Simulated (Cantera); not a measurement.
Predominance diagram of Cu at 1150 K against the partial pressures of O2 and H2O (log10, bar). Cantera with NASA thermochemical tables; ideal gases at 1 bar, condensed phases pure. Candidates: Cu(s), CuO(s), Cu(OH)2(s), Cu2O(s). Only these pure phases compete in this equilibrium. 

**Question.** Which phase is stable at these pairs, and which metal-bearing vapour leads over it? (-9, -4.8); (-25.5, -14.2); (-10.5, -4.8); (-15, -9.5); (-1.5, -11.9); (-1.5, -9.5); (-18, -2.4)

**Answer.** 
```csv
log p(O2),log p(H2O),phase,chief vapour,log p (bar)
-9,-4.8,Cu(s),Cu,-8.5
-25.5,-14.2,Cu(s),Cu,-8.5
-10.5,-4.8,Cu(s),Cu,-8.5
-15,-9.5,Cu(s),Cu,-8.5
-1.5,-11.9,CuO(s),Cu,-10.2
-1.5,-9.5,CuO(s),Cu,-10.2
-18,-2.4,Cu(s),Cu,-8.5
```
